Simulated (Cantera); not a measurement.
A freely propagating, adiabatic, planar premixed flame of 3.91 % C2H6, 20.2 % O2, 75.9 % N2, equivalence ratio 0.68, unburnt at 673 K and 0.340 bar; mixture-averaged transport, grid criteria slope 0.08 and curve 0.16, no radiation.

Computed with Cantera and GRI-Mech 3.0 (53 species, 325 reactions). Burning velocities carry a grid error of a few per cent, more on coarse grids.

x: mole fraction of selected species; z is measured from the peak of heat release.

| z (mm) | T (K) | u (m/s) | x C2H6 | x O2 | x NO | x N2O | x C2H2 | x CO |
|---|---|---|---|---|---|---|---|---|
| -2.58 | 673 | 1.53 | 0.0391 | 0.201 | <1e-8 | <1e-8 | <1e-8 | 3.98e-6 |
| -1.72 | 674 | 1.54 | 0.0391 | 0.201 | <1e-8 | <1e-8 | 1.02e-7 | 4.31e-5 |
| -1.29 | 679 | 1.55 | 0.0389 | 0.200 | <1e-8 | <1e-8 | 5.73e-7 | 0.000199 |
| -0.859 | 712 | 1.63 | 0.0382 | 0.197 | (withheld) | <1e-8 | (withheld) | (withheld) |
| -0.430 | 949 | 2.21 | 0.0292 | 0.175 | 2.30e-7 | <1e-8 | 6.09e-5 | 0.0107 |
| -0.215 | 1259 | 2.97 | 0.0144 | 0.145 | 6.43e-7 | <1e-8 | 0.000180 | 0.0256 |
| 0 | 1582 | 3.79 | 0.00151 | 0.108 | 1.44e-6 | 2.53e-8 | 0.000291 | 0.0427 |
| 0.215 | 1708 | 4.10 | 1.30e-5 | 0.0867 | 2.50e-6 | 4.96e-8 | 5.36e-5 | 0.0430 |
| 0.430 | 1740 | 4.17 | 2.47e-8 | 0.0779 | 3.39e-6 | 7.00e-8 | 1.88e-6 | 0.0354 |
| 0.859 | 1778 | 4.24 | <1e-8 | 0.0718 | 4.83e-6 | 8.49e-8 | <1e-8 | 0.0244 |
| 1.72 | 1832 | 4.34 | <1e-8 | 0.0681 | 7.39e-6 | 8.96e-8 | <1e-8 | 0.0161 |
| 3.44 | 1898 | 4.48 | <1e-8 | 0.0663 | (withheld) | (withheld) | <1e-8 | (withheld) |
| 6.87 | 1970 | 4.63 | <1e-8 | 0.0650 | 1.93e-5 | 1.19e-7 | <1e-8 | 0.00952 |

**Question.** What belongs in the gaps?

**Answer.** 
- -0.859, x NO: 1.93e-8
- -0.859, x C2H2: 4.99e-6
- -0.859, x CO: 0.00130
- 3.44, x NO: 1.18e-5
- 3.44, x N2O: 9.95e-8
- 3.44, x CO: 0.0124
